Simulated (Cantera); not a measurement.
Cantera with NASA thermochemical tables; ideal gases at 1 bar, condensed phases pure. Values are per mole of reaction as written; species without (g) are pure solids or liquids, kept so even where they would boil at 1 bar.

2 Mg(OH)2 ⇌ O2(g) + 2 H2(g) + 2 MgO

```csv
T (K),ΔH° (kJ),ΔS° (J/K),ΔG° (kJ),log10 K
550,644.2,388.3,430.6,-40.90
600,(withheld),(withheld),(withheld),(withheld)
650,641.9,384.4,392.0,-31.50
700,640.6,382.5,372.8,-27.82
750,639.2,380.6,353.7,-24.64
800,637.8,378.8,334.8,-21.86
850,636.4,377.1,315.9,-19.41
900,634.9,375.4,297.0,-17.24
950,633.3,373.7,278.3,-15.30
1000,(withheld),(withheld),(withheld),(withheld)
```

Q: Fill in the missing entries.

A: 
- 600, ΔH° (kJ): 643.1
- 600, ΔS° (J/K): 386.4
- 600, ΔG° (kJ): 411.3
- 600, log10 K: -35.80
- 1000, ΔH° (kJ): 631.7
- 1000, ΔS° (J/K): 372.1
- 1000, ΔG° (kJ): 259.7
- 1000, log10 K: -13.56
